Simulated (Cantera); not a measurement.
A perfectly stirred reactor is fed with 7.66 % CH₄, 19.4 % O₂, 73.0 % N₂, equivalence ratio 0.79, at 0.290 bar; it is adiabatic with a 575 K inlet, and is followed from long to short residence time, starting on the burning branch (τ in s: 0.065, 0.029, 0.013, 0.0059, 0.0026, 0.0012, 0.00053, 0.00024, 0.00011, 4.8e-05, 2.2e-05).

Computed with Cantera and GRI-Mech 3.0 (53 species, 325 reactions).

Task: Predict: blow-out, bracketed by the residence times tried; x(CH₄) at τ = 65.0 ms; x(O₂) at τ = 65.0 ms; x(NO) at τ = 65.0 ms; x(H₂O₂) at τ = 65.0 ms; x(CH₄) at τ = 1.20 ms; x(O₂) at τ = 1.20 ms; x(NO) at τ = 1.20 ms; x(CH₂CO) at τ = 1.20 ms; x(H₂O₂) at τ = 1.20 ms.

Result: 
```
Quantity                                                                        Result
------------------------------------------------  ------------------------------------
blow-out, bracketed by the residence times tried  burning at 0.240 ms, out at 0.110 ms
x(CH₄) at τ = 65.0 ms                                                          7.98e-6
x(O₂) at τ = 65.0 ms                                                            0.0421
x(NO) at τ = 65.0 ms                                                          0.000474
x(H₂O₂) at τ = 65.0 ms                                                         4.89e-8
x(CH₄) at τ = 1.20 ms                                                         0.000184
x(O₂) at τ = 1.20 ms                                                            0.0507
x(NO) at τ = 1.20 ms                                                           2.73e-5
x(CH₂CO) at τ = 1.20 ms                                                        2.99e-8
x(H₂O₂) at τ = 1.20 ms                                                         1.69e-7
```
